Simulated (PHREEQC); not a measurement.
Part of a PHREEQC output (ion-association model, wateq4f.dat) (species under 1e-09 mol/kgw left out):

```
Initial solution 1.

-----------------------------Solution composition------------------------------

	Elements           Molality       Moles

	Cl                8.200e-04   8.200e-04
	N(5)              2.100e-01   2.100e-01
	Na                2.100e-01   2.100e-01
	Pb                4.100e-04   4.100e-04

----------------------------Description of solution----------------------------

                                       pH  =   5.884      Charge balance
                                       pe  =   4.000
                        Activity of water  =   0.993
                 Ionic strength (mol/kgw)  =   2.109e-01
                       Mass of water (kg)  =   1.000e+00
                 Total alkalinity (eq/kg)  =   5.721e-18
                       Temperature (°C)  =  90.00
                  Electrical balance (eq)  =  -4.866e-17
 Percent error, 100*(Cat-|An|)/(Cat+|An|)  =  -0.00
                               Iterations  =  10
                                  Total H  = 1.110124e+02
                                  Total O  = 5.613622e+01

----------------------------Distribution of species----------------------------

                                               Log       Log       Log    mole V
   Species          Molality    Activity  Molality  Activity     Gamma  cm³/mol

   H+              1.690e-06   1.307e-06    -5.772    -5.884    -0.112      0.00
   OH-             4.207e-07   2.820e-07    -6.376    -6.550    -0.174     (0)
   H2O             5.551e+01   9.928e-01     1.744    -0.003     0.000     18.66
Cl            8.200e-04
   Cl-             8.131e-04   5.490e-04    -3.090    -3.260    -0.171     (0)
   PbCl+           6.872e-06   4.897e-06    -5.163    -5.310    -0.147     (0)
   PbCl2           1.498e-09   1.573e-09    -8.824    -8.803     0.021     (0)
N(5)          2.100e-01
   NO3-            2.098e-01   1.377e-01    -0.678    -0.861    -0.183     (0)
   PbNO3+          1.705e-04   1.215e-04    -3.768    -3.915    -0.147     (0)
Na            2.100e-01
   Na+             2.100e-01   1.488e-01    -0.678    -0.827    -0.150     (0)
Pb            4.100e-04
   Pb+2            2.313e-04   5.966e-05    -3.636    -4.224    -0.589     (0)
   PbNO3+          1.705e-04   1.215e-04    -3.768    -3.915    -0.147     (0)
   PbCl+           6.872e-06   4.897e-06    -5.163    -5.310    -0.147     (0)
   PbOH+           1.240e-06   8.837e-07    -5.907    -6.054    -0.147     (0)
   Pb2OH+3         2.490e-08   1.180e-09    -7.604    -8.928    -1.324     (0)
   PbCl2           1.498e-09   1.573e-09    -8.824    -8.803     0.021     (0)
   Pb3(OH)4+2      1.083e-09   2.793e-10    -8.965    -9.554    -0.589     (0)

------------------------------Saturation indices-------------------------------

  Phase               SI** log IAP   log K(363 K,   1 atm)

  Cotunnite        -6.71    -10.75   -4.04  PbCl2
  H2(g)           -19.77    -23.15   -3.38  H2
  H2O(g)           -0.13     -0.00    0.13  H2O
  Halite           -5.79     -4.09    1.70  NaCl
  Litharge         -3.03      7.54   10.57  PbO
  Massicot         -3.17      7.54   10.71  PbO
  Minium          -17.82     42.38   60.21  Pb3O4
  O2(g)           -25.75    -28.87   -3.11  O2
  Pb(OH)2           1.22      7.54    6.31  Pb(OH)2
  Pb2O(OH)2       -11.12     15.08   26.20  PbO:Pb(OH)2
  Pb2O3           -26.20     34.84   61.04  Pb2O3
  PbMetal         -16.55    -12.22    4.32  Pb
  PbO:0.3H2O       -5.44      7.54   12.98  PbO:0.33H2O
  Plattnerite     -12.72     27.30   40.02  PbO2

**For a gas, SI = log10(fugacity). Fugacity = pressure * phi / 1 atm.
  For ideal gases, phi = 1.
```

### Question
What share of the Pb does its main species hold, and what mean charge does dissolved Pb carry?

### Answer
Pb+2 holds 56 % of the Pb; over all its species the charge per Pb is 1.56.

Precipitation was switched off in this run. Saturation is exceeded, for instance for Pb(OH)2; the values hold only as long as no solid forms. Away from 25 °C the constants follow the database's enthalpies or fits; those with neither stay at their 25 °C values. Rows of some solids may be left out of the saturation table. The pe isn't typed and stays at its default of 4, so the indices of metals, sulfur and redox gases mean little. Solids whose constants lack an enthalpy keep their 25 °C log K in the table.
